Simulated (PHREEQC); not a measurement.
Part of a PHREEQC output (ion-association model, wateq4f.dat) (species under 1e-09 mol/kgw left out):

```
Initial solution 1.

-----------------------------Solution composition------------------------------

	Elements           Molality       Moles

	C(4)              2.600e-03   2.600e-03
	Cl                4.400e-01   4.400e-01
	Fe(2)             2.200e-01   2.200e-01
	N(-3)             2.600e-03   2.600e-03

----------------------------Description of solution----------------------------

                                       pH  =   6.686      Charge balance
                                       pe  =   4.000
                        Activity of water  =   0.989
                 Ionic strength (mol/kgw)  =   6.087e-01
                       Mass of water (kg)  =   1.000e+00
                 Total alkalinity (eq/kg)  =   2.600e-03
                       Total CO2 (mol/kg)  =   2.600e-03
                       Temperature (°C)  =  20.00
                  Electrical balance (eq)  =   2.308e-12
 Percent error, 100*(Cat-|An|)/(Cat+|An|)  =   0.00
                               Iterations  =   8
                                  Total H  = 1.110253e+02
                                  Total O  = 5.551395e+01

----------------------------Distribution of species----------------------------

                                               Log       Log       Log    mole V
   Species          Molality    Activity  Molality  Activity     Gamma  cm³/mol

   H+              2.710e-07   2.058e-07    -6.567    -6.686    -0.120      0.00
   OH-             5.270e-08   3.263e-08    -7.278    -7.486    -0.208     (0)
   H2O             5.551e+01   9.891e-01     1.744    -0.005     0.000     18.05
C(4)          2.600e-03
   FeHCO3+         1.942e-03   1.442e-03    -2.712    -2.841    -0.129     (0)
   HCO3-           4.591e-04   3.135e-04    -3.338    -3.504    -0.166     (0)
   CO2             1.366e-04   1.571e-04    -3.865    -3.804     0.061     (0)
   FeCO3           6.153e-05   7.079e-05    -4.211    -4.150     0.061     (0)
   CO3-2           2.952e-07   6.414e-08    -6.530    -7.193    -0.663     (0)
Cl            4.400e-01
   Cl-             4.152e-01   2.625e-01    -0.382    -0.581    -0.199     (0)
   FeCl+           2.484e-02   1.667e-02    -1.605    -1.778    -0.173     (0)
Fe(2)         2.200e-01
   Fe+2            1.931e-01   4.601e-02    -0.714    -1.337    -0.623     (0)
   FeCl+           2.484e-02   1.667e-02    -1.605    -1.778    -0.173     (0)
   FeHCO3+         1.942e-03   1.442e-03    -2.712    -2.841    -0.129     (0)
   FeOH+           7.125e-05   4.782e-05    -4.147    -4.320    -0.173     (0)
   FeCO3           6.153e-05   7.079e-05    -4.211    -4.150     0.061     (0)
   Fe(OH)2         1.092e-09   1.257e-09    -8.962    -8.901     0.061     (0)
N(-3)         2.600e-03
   NH4+            2.596e-03   1.928e-03    -2.586    -2.715    -0.129     (0)
   NH3             3.726e-06   3.726e-06    -5.429    -5.429     0.000     (0)

------------------------------Saturation indices-------------------------------

  Phase               SI** log IAP   log K(293 K,   1 atm)

  CO2(g)           -2.40     -3.80   -1.41  CO2
  H2(g)           -21.37    -24.50   -3.13  H2
  H2O(g)           -1.65     -0.00    1.64  H2O
  NH3(g)           -7.30     -5.43    1.87  NH3
  O2(g)           -42.17    -45.03   -2.85  O2
  Siderite          2.33     -8.53  -10.86  FeCO3
  Siderite(d)(3)    1.92     -8.53  -10.45  FeCO3

**For a gas, SI = log10(fugacity). Fugacity = pressure * phi / 1 atm.
  For ideal gases, phi = 1.
```

Q: What share of the C does its main species hold, and what mean charge does dissolved C carry?

A: FeHCO3+ holds 75 % of the C; over all its species the charge per C is 0.57.

This is a speciation only: nothing precipitates in the calculation. Saturation is exceeded, for instance for Siderite; the values hold only as long as no solid forms. Complexes and solids missing from the database can't appear. Rows of some solids may be left out of the saturation table. The pe isn't typed and stays at its default of 4, so the indices of metals, sulfur and redox gases mean little.
